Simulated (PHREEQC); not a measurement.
Part of a PHREEQC output (ion-association model, wateq4f.dat) (species under 1e-09 mol/kgw left out):

```
Initial solution 1.

-----------------------------Solution composition------------------------------

	Elements           Molality       Moles

	Ca                1.580e-04   1.580e-04
	Cl                2.100e-03   2.100e-03
	Cu(2)             9.750e-07   9.750e-07
	K                 3.430e-04   3.430e-04
	Mg                1.280e-03   1.280e-03
	Na                2.430e-03   2.430e-03
	S(6)              4.200e-03   4.200e-03
	Sr                4.120e-06   4.120e-06
	Zn                4.100e-05   4.100e-05

----------------------------Description of solution----------------------------

                                       pH  =   2.620
                                       pe  =   9.800
                        Activity of water  =   1.000
                 Ionic strength (mol/kgw)  =   1.301e-02
                       Mass of water (kg)  =   1.000e+00
                 Total alkalinity (eq/kg)  =  -3.151e-03
                       Temperature (°C)  =  20.00
                  Electrical balance (eq)  =  -1.608e-03
 Percent error, 100*(Cat-|An|)/(Cat+|An|)  =  -9.44
                               Iterations  =   4
                                  Total H  = 1.110156e+02
                                  Total O  = 5.552302e+01

----------------------------Distribution of species----------------------------

                                               Log       Log       Log    mole V
   Species          Molality    Activity  Molality  Activity     Gamma  cm³/mol

   H+              2.650e-03   2.399e-03    -2.577    -2.620    -0.043      0.00
   H2O             5.551e+01   9.998e-01     1.744    -0.000     0.000     18.05
Ca            1.580e-04
   Ca+2            1.250e-04   8.029e-05    -3.903    -4.095    -0.192     (0)
   CaSO4           3.250e-05   3.260e-05    -4.488    -4.487     0.001     (0)
   CaHSO4+         4.842e-07   4.317e-07    -6.315    -6.365    -0.050     (0)
Cl            2.100e-03
   Cl-             2.100e-03   1.868e-03    -2.678    -2.729    -0.051     (0)
   ZnCl+           9.059e-08   8.070e-08    -7.043    -7.093    -0.050     (0)
   CuCl+           2.181e-09   1.943e-09    -8.661    -8.712    -0.050     (0)
Cu(2)         9.750e-07
   Cu+2            7.650e-07   4.956e-07    -6.116    -6.305    -0.188     (0)
   CuSO4           2.078e-07   2.085e-07    -6.682    -6.681     0.001     (0)
   CuCl+           2.181e-09   1.943e-09    -8.661    -8.712    -0.050     (0)
K             3.430e-04
   K+              3.384e-04   3.010e-04    -3.471    -3.521    -0.051     (0)
   KSO4-           4.613e-06   4.130e-06    -5.336    -5.384    -0.048     (0)
Mg            1.280e-03
   Mg+2            9.975e-04   6.458e-04    -3.001    -3.190    -0.189     (0)
   MgSO4           2.825e-04   2.834e-04    -3.549    -3.548     0.001     (0)
Na            2.430e-03
   Na+             2.405e-03   2.147e-03    -2.619    -2.668    -0.049     (0)
   NaSO4-          2.484e-05   2.224e-05    -4.605    -4.653    -0.048     (0)
S(6)          4.200e-03
   SO4-2           3.343e-03   2.134e-03    -2.476    -2.671    -0.195     (0)
   HSO4-           5.011e-04   4.472e-04    -3.300    -3.349    -0.049     (0)
   MgSO4           2.825e-04   2.834e-04    -3.549    -3.548     0.001     (0)
   CaSO4           3.250e-05   3.260e-05    -4.488    -4.487     0.001     (0)
   NaSO4-          2.484e-05   2.224e-05    -4.605    -4.653    -0.048     (0)
   ZnSO4           9.632e-06   9.661e-06    -5.016    -5.015     0.001     (0)
   KSO4-           4.613e-06   4.130e-06    -5.336    -5.384    -0.048     (0)
   SrSO4           8.280e-07   8.305e-07    -6.082    -6.081     0.001     (0)
   CaHSO4+         4.842e-07   4.317e-07    -6.315    -6.365    -0.050     (0)
   Zn(SO4)2-2      2.757e-07   1.743e-07    -6.560    -6.759    -0.199     (0)
   CuSO4           2.078e-07   2.085e-07    -6.682    -6.681     0.001     (0)
Sr            4.120e-06
   Sr+2            3.292e-06   2.119e-06    -5.483    -5.674    -0.191     (0)
   SrSO4           8.280e-07   8.305e-07    -6.082    -6.081     0.001     (0)
Zn            4.100e-05
   Zn+2            3.100e-05   2.009e-05    -4.509    -4.697    -0.188     (0)
   ZnSO4           9.632e-06   9.661e-06    -5.016    -5.015     0.001     (0)
   Zn(SO4)2-2      2.757e-07   1.743e-07    -6.560    -6.759    -0.199     (0)
   ZnCl+           9.059e-08   8.070e-08    -7.043    -7.093    -0.050     (0)

------------------------------Saturation indices-------------------------------

  Phase               SI** log IAP   log K(293 K,   1 atm)

  Antlerite       -19.40    -11.11    8.29  Cu3(OH)4SO4
  Atacamite       -15.05     -7.48    7.57  Cu2(OH)3Cl
  Bianchite        -5.61     -7.37   -1.76  ZnSO4:6H2O
  Brochantite     -27.51    -12.17   15.34  Cu4(OH)6SO4
  Brucite         -15.13      2.05   17.18  Mg(OH)2
  Celestite        -1.72     -8.34   -6.62  SrSO4
  Chalcanthite     -6.32     -8.98   -2.66  CuSO4:5H2O
  Cu(OH)2          -9.90     -1.07    8.83  Cu(OH)2
  CuOCuSO4        -22.02    -10.04   11.97  CuO:CuSO4
  CuSO4           -12.21     -8.98    3.24  CuSO4
  Epsomite         -3.69     -5.86   -2.18  MgSO4:7H2O
  Goslarite        -5.37     -7.37   -2.00  ZnSO4:7H2O
  Gypsum           -2.19     -6.77   -4.58  CaSO4:2H2O
  H2(g)           -24.84    -27.97   -3.13  H2
  H2O(g)           -1.64     -0.00    1.64  H2O
  Halite           -6.97     -5.40    1.57  NaCl
  Langite         -29.46    -12.17   17.29  Cu4(OH)6SO4:H2O
  Melanothallite  -15.65    -11.76    3.88  CuCl2
  Mirabilite       -6.66     -8.01   -1.35  Na2SO4:10H2O
  O2(g)           -35.23    -38.09   -2.85  O2
  Portlandite     -22.04      1.14   23.19  Ca(OH)2
  Tenorite         -8.88     -1.06    7.81  CuO
  Thenardite       -7.84     -8.01   -0.17  Na2SO4
  Zincite(c)      -10.87      0.54   11.41  ZnO
  Zincosite       -10.62     -7.37    3.25  ZnSO4
  Zn(OH)2-a       -11.91      0.54   12.45  Zn(OH)2
  Zn(OH)2-b       -11.21      0.54   11.75  Zn(OH)2
  Zn(OH)2-c       -11.66      0.54   12.20  Zn(OH)2
  Zn(OH)2-e       -10.96      0.54   11.50  Zn(OH)2
  Zn(OH)2-g       -11.17      0.54   11.71  Zn(OH)2
  Zn2(OH)2SO4     -14.33     -6.83    7.50  Zn2(OH)2SO4
  Zn2(OH)3Cl      -19.46     -4.26   15.20  Zn2(OH)3Cl
  Zn3O(SO4)2      -33.99    -14.19   19.80  ZnO:2ZnSO4
  Zn4(OH)6SO4     -34.14     -5.74   28.40  Zn4(OH)6SO4
  Zn5(OH)8Cl2     -46.48     -7.98   38.50  Zn5(OH)8Cl2
  ZnCl2           -17.40    -10.15    7.25  ZnCl2
  ZnMetal         -50.51    -24.30   26.22  Zn
  ZnO(a)          -10.77      0.54   11.31  ZnO
  ZnSO4:H2O        -6.93     -7.37   -0.44  ZnSO4:H2O

**For a gas, SI = log10(fugacity). Fugacity = pressure * phi / 1 atm.
  For ideal gases, phi = 1.
```

Task: What share of the Zn does its main species hold, and what mean charge does dissolved Zn carry?

Result: Zn+2 holds 76 % of the Zn; over all its species the charge per Zn is 1.50.

No solid was allowed to form. Rows of some solids may be left out of the saturation table.
